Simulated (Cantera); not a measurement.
An adiabatic, constant-volume homogeneous reactor starts with C3H8 : O2 : N2 = 1 : 16.1 : 60.6 (molar parts), at 1800 K and 1.00 bar. Integrator tolerance rtol = 1e-08.

Model: GRI-Mech 3.0 (53 species, 325 reactions), integrated in Cantera. GRI-Mech 3.0 was tuned for natural gas; its chemistry of propane as a main component is partial and can be far from experiment.

What does this change do: 7 parts CO2 added?


| quantity | before | after |
|---|---|---|
| time of steepest temperature rise | 11.4 µs | 11.8 µs |
| temperature at 0.500 s | 2507 K | 2415 K |
| equilibrium temperature | 2507 K | 2415 K |
| x(C3H8) at 0.500 s | <1e-12 (gas-phase equilibrium <1e-12) | <1e-12 (gas-phase equilibrium <1e-12) |
| x(O2) at 0.500 s | 0.129 (gas-phase equilibrium 0.129) | 0.122 (gas-phase equilibrium 0.122) |
| x(C2H2) at 0.500 s | <1e-12 (gas-phase equilibrium <1e-12) | <1e-12 (gas-phase equilibrium <1e-12) |
| x(CH2O) at 0.500 s | 1.17e-12 (gas-phase equilibrium 1.17e-12) | 1.40e-12 (gas-phase equilibrium 1.40e-12) |
| x(H2O2) at 0.500 s | 1.39e-7 (gas-phase equilibrium 1.39e-7) | 1.02e-7 (gas-phase equilibrium 1.02e-7) |
| x(OH) at 0.500 s | 0.00811 (gas-phase equilibrium 0.00811) | 0.00582 (gas-phase equilibrium 0.00582) |

What does this change do: 2.4 parts CO2 added?


| quantity | before | after |
|---|---|---|
| time of steepest temperature rise | 11.4 µs | 11.5 µs |
| temperature at 0.500 s | 2507 K | 2471 K |
| equilibrium temperature | 2507 K | 2471 K |
| x(C3H8) at 0.500 s | <1e-12 (gas-phase equilibrium <1e-12) | <1e-12 (gas-phase equilibrium <1e-12) |
| x(O2) at 0.500 s | 0.129 (gas-phase equilibrium 0.129) | 0.127 (gas-phase equilibrium 0.127) |
| x(C2H2) at 0.500 s | <1e-12 (gas-phase equilibrium <1e-12) | <1e-12 (gas-phase equilibrium <1e-12) |
| x(CH2O) at 0.500 s | 1.17e-12 (gas-phase equilibrium 1.17e-12) | 1.43e-12 (gas-phase equilibrium 1.43e-12) |
| x(H2O2) at 0.500 s | 1.39e-7 (gas-phase equilibrium 1.39e-7) | 1.24e-7 (gas-phase equilibrium 1.24e-7) |
| x(OH) at 0.500 s | 0.00811 (gas-phase equilibrium 0.00811) | 0.00717 (gas-phase equilibrium 0.00717) |
